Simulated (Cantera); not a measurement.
**Stirred combustor or abatement burner**

A perfectly stirred reactor is fed with 4.79 % C₂H₄, 20.0 % O₂, 75.2 % N₂, equivalence ratio 0.72, at 1.70 bar; it is adiabatic with a 400 K inlet, and is followed from long to short residence time, starting on the burning branch (τ in s: 0.024, 0.01, 0.0041, 0.0017, 0.0007, 0.00029, 0.00012, 4.8e-05, 2e-05, 8.2e-06).

Cantera simulation using GRI-Mech 3.0 (53 species, 325 reactions); the numbers are that mechanism's predictions, not measurements. GRI-Mech 3.0 was tuned for natural gas; its chemistry of ethylene as a main component is partial and can be far from experiment.

```tsv
τ (s)	T (K)	x C₂H₄	x O₂	x CH₂O	x CO	x HO₂	x CH₃
0.024	2092	4.85e-6	0.0562	4.14e-7	0.00233	2.31e-6	4.49e-7
0.010	2076	8.76e-6	0.0566	8.23e-7	0.00362	3.05e-6	8.87e-7
0.0041	2049	1.54e-5	0.0574	1.62e-6	0.00576	4.55e-6	1.71e-6
0.0017	2009	2.68e-5	0.0587	3.12e-6	0.00883	7.24e-6	3.20e-6
0.00070	1954	4.84e-5	0.0605	6.08e-6	0.0130	1.17e-5	6.07e-6
0.00029	1884	9.34e-5	0.0631	1.22e-5	0.0184	1.89e-5	1.19e-5
0.00012	1794	0.000205	0.0675	2.66e-5	0.0259	3.10e-5	2.52e-5
4.8e-5	1664	0.000655	0.0775	7.87e-5	0.0396	6.48e-5	7.14e-5
2.0e-5	400	0.0479	0.200	<1e-12	<1e-12	<1e-12	<1e-12
8.2e-6	400	0.0479	0.200	<1e-12	<1e-12	<1e-12	<1e-12
```
x: mole fraction; the columns are a selection and need not sum to one.
